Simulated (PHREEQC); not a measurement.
PHREEQC input (ion-association model, phreeqc.dat):

```
SOLUTION 1
  temp 5
  units mmol/kgw
  pH 7 charge
  Cl 2.52
  S(6) 1.7
  Cu(2) 1.7
  Mg 0.21
END
```

Output (species under 1e-10 mol/kgw left out):

```
Initial solution 1.

-----------------------------Solution composition------------------------------

	Elements           Molality       Moles

	Cl                2.520e-03   2.520e-03
	Cu(2)             1.700e-03   1.700e-03
	Mg                2.100e-04   2.100e-04
	S(6)              1.700e-03   1.700e-03

----------------------------Description of solution----------------------------

                                       pH  =   2.740      Charge balance
                                       pe  =   4.000
    Specific Conductance (µS/cm,   5°C)  = 699
                        Density (g/cm³)  =   1.00031
                               Volume (L)  =   1.00006
                        Activity of water  =   1.000
                 Ionic strength (mol/kgw)  =   8.490e-03
                       Mass of water (kg)  =   1.000e+00
                 Total alkalinity (eq/kg)  =  -2.100e-03
                       Temperature (°C)  =   5.00
                  Electrical balance (eq)  =   3.354e-12
 Percent error, 100*(Cat-|An|)/(Cat+|An|)  =   0.00
                               Iterations  =   9
                                  Total H  = 1.110145e+02
                                  Total O  = 5.551302e+01

----------------------------Distribution of species----------------------------

                                               Log       Log       Log    mole V
   Species          Molality    Activity  Molality  Activity     Gamma  cm³/mol

   H+              1.975e-03   1.819e-03    -2.704    -2.740    -0.036      0.00
   H2O             5.551e+01   9.999e-01     1.744    -0.000     0.000     18.02
Cl            2.520e-03
   Cl-             2.517e-03   2.291e-03    -2.599    -2.640    -0.041     17.01
   CuCl+           2.523e-06   2.297e-06    -5.598    -5.639    -0.041      7.90
   CuCl2           2.237e-09   2.242e-09    -8.650    -8.649     0.001     -1.33
Cu(2)         1.700e-03
   Cu+2            1.519e-03   1.064e-03    -2.819    -2.973    -0.154    -26.46
   CuSO4           1.789e-04   1.793e-04    -3.747    -3.746     0.001      9.62
   CuCl+           2.523e-06   2.297e-06    -5.598    -5.639    -0.041      7.90
   CuOH+           6.425e-09   5.851e-09    -8.192    -8.233    -0.041     (0)
   CuCl2           2.237e-09   2.242e-09    -8.650    -8.649     0.001     -1.33
Mg            2.100e-04
   Mg+2            1.926e-04   1.349e-04    -3.715    -3.870    -0.155    -20.86
   MgSO4           1.738e-05   1.742e-05    -4.760    -4.759     0.001      4.78
S(6)          1.700e-03
   SO4-2           1.379e-03   9.567e-04    -2.860    -3.019    -0.159     10.47
   CuSO4           1.789e-04   1.793e-04    -3.747    -3.746     0.001      9.62
   HSO4-           1.248e-04   1.137e-04    -3.904    -3.944    -0.040     38.25
   MgSO4           1.738e-05   1.742e-05    -4.760    -4.759     0.001      4.78

------------------------------Saturation indices-------------------------------

  Phase               SI** log IAP   log K(278 K,   1 atm)

  H2(g)           -13.50    -16.54   -3.03  H2
  H2O(g)           -2.06     -0.00    2.06  H2O
  O2(g)           -63.51    -66.22   -2.71  O2

**For a gas, SI = log10(fugacity). Fugacity = pressure * phi / 1 atm.
  For ideal gases, phi = 1.
```

No solid was allowed to form. Away from 25 °C the constants follow the database's enthalpies or fits; those with neither stay at their 25 °C values. Rows of some solids may be left out of the saturation table. The pe isn't typed and stays at its default of 4, so the indices of metals, sulfur and redox gases mean little. Solids whose constants lack an enthalpy keep their 25 °C log K in the table.
